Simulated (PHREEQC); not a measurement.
PHREEQC input (ion-association model, wateq4f.dat):

```
SOLUTION 1
  temp 25
  units mol/kgw
  pH 7 charge
  S(-2) 0.1
  Na 0.2
END
```

Output (species under 1e-10 mol/kgw left out):

```
Initial solution 1.

-----------------------------Solution composition------------------------------

	Elements           Molality       Moles

	Na                2.000e-01   2.000e-01
	S(-2)             1.000e-01   1.000e-01

----------------------------Description of solution----------------------------

                                       pH  =  12.532      Charge balance
                                       pe  =   4.000
                        Activity of water  =   0.994
                 Ionic strength (mol/kgw)  =   2.507e-01
                       Mass of water (kg)  =   1.000e+00
                 Total alkalinity (eq/kg)  =   2.000e-01
                       Temperature (°C)  =  25.00
                  Electrical balance (eq)  =  -3.946e-10
 Percent error, 100*(Cat-|An|)/(Cat+|An|)  =  -0.00
                               Iterations  =   8
                                  Total H  = 1.111109e+02
                                  Total O  = 5.555547e+01

----------------------------Distribution of species----------------------------

                                               Log       Log       Log    mole V
   Species          Molality    Activity  Molality  Activity     Gamma  cm³/mol

   OH-             4.925e-02   3.391e-02    -1.308    -1.470    -0.162     (0)
   H2O             5.551e+01   9.941e-01     1.744    -0.003     0.000     18.07
Na            2.000e-01
   Na+             2.000e-01   1.465e-01    -0.699    -0.834    -0.135     (0)
S(-2)         1.000e-01
   S-2             5.075e-02   1.396e-02    -1.295    -1.855    -0.561     (0)
   HS-             4.925e-02   3.391e-02    -1.308    -1.470    -0.162     (0)
   H2S             8.213e-08   8.701e-08    -7.086    -7.060     0.025     (0)

------------------------------Saturation indices-------------------------------

  Phase               SI** log IAP   log K(298 K,   1 atm)

  H2(g)           -33.06    -36.21   -3.15  H2
  H2O(g)           -1.51     -0.00    1.51  H2O
  H2S(g)           -6.06     -7.06   -1.00  H2S
  O2(g)           -17.06    -19.96   -2.89  O2
  Sulfur           21.17      6.14  -15.03  S

**For a gas, SI = log10(fugacity). Fugacity = pressure * phi / 1 atm.
  For ideal gases, phi = 1.
```

No solid was allowed to form. With this much S-2 the pH rests on the database's HS-/S-2 constant; if that pK is higher, the solution is more alkaline. The database's pK near 12.9 for HS-/S-2 is now thought far too low, so its S-2 is overstated. The polysulfide entries of wateq4f.dat were taken out for this run. Rows of some solids may be left out of the saturation table. The pe isn't typed and stays at its default of 4, so the indices of metals, sulfur and redox gases mean little.
